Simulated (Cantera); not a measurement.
Cantera with NASA thermochemical tables; ideal gases at 1 bar, condensed phases pure. Values are per mole of reaction as written; species without (g) are pure solids or liquids, kept so even where they would boil at 1 bar.

**Question.** Between 498 and 798 K, where is each reaction favourable under standard conditions?
- MgO + CO(g) + O(g) → MgCO3
- 2 MgO + CO(g) → MgCO3 + Mg
- CO(g) + Mg(g) + 2 O(g) → MgCO3

**Answer.** 
- MgO + CO(g) + O(g) → MgCO3: ΔG° is -489 kJ at 498 K and -394 kJ at 798 K; it stays negative (K > 1). ΔH° is -646 kJ and ΔS° -317 J/K at 798 K.
- 2 MgO + CO(g) → MgCO3 + Mg: ΔG° is 278 kJ at 498 K and 322 kJ at 798 K; it stays positive (K < 1). ΔH° is 206 kJ and ΔS° -146 J/K at 798 K.
- CO(g) + Mg(g) + 2 O(g) → MgCO3: ΔG° is -1346 kJ at 498 K and -1166 kJ at 798 K; it stays negative (K > 1). ΔH° is -1642 kJ and ΔS° -597 J/K at 798 K.
